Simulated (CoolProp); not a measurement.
The fluid at 506.31 K and 4.11 MPa is throttled through a valve to 2.4 MPa with no heat exchange. The same conditions are run with several fluids, on thermodynamics alone (safety and materials aside).

Computed with CoolProp (reference Helmholtz-energy equation of state of each fluid (trans-2-butene: Lemmon 2005; normal hydrogen: Leachman 2009; n-pentane: Thol 2019; nitrogen: Span 2000; diethyl ether: Thol 2014)).

```json
[
 {"fluid": "trans-2-butene", "temperature change (K)": "(withheld)", "final phase": "gas", "final density (kg/m³)": "38.0"},
 {"fluid": "normal hydrogen", "temperature change (K)": "(withheld)", "final phase": "supercritical", "final density (kg/m³)": "(withheld)"},
 {"fluid": "n-pentane", "temperature change (K)": "(withheld)", "final phase": "gas", "final density (kg/m³)": "(withheld)"},
 {"fluid": "nitrogen", "temperature change (K)": "(withheld)", "final phase": "gas", "final density (kg/m³)": "(withheld)"},
 {"fluid": "diethyl ether", "temperature change (K)": "(withheld)", "final phase": "gas", "final density (kg/m³)": "56.4"}
]
```

**Question.** What belongs in the gaps?

**Answer.** 
- trans-2-butene, temperature change (K): -11.7
- normal hydrogen, temperature change (K): +0.9
- normal hydrogen, final density (kg/m³): 1.14
- n-pentane, temperature change (K): -18.8
- n-pentane, final density (kg/m³): 57.6
- nitrogen, temperature change (K): -0.5
- nitrogen, final density (kg/m³): 15.8
- diethyl ether, temperature change (K): -17.0
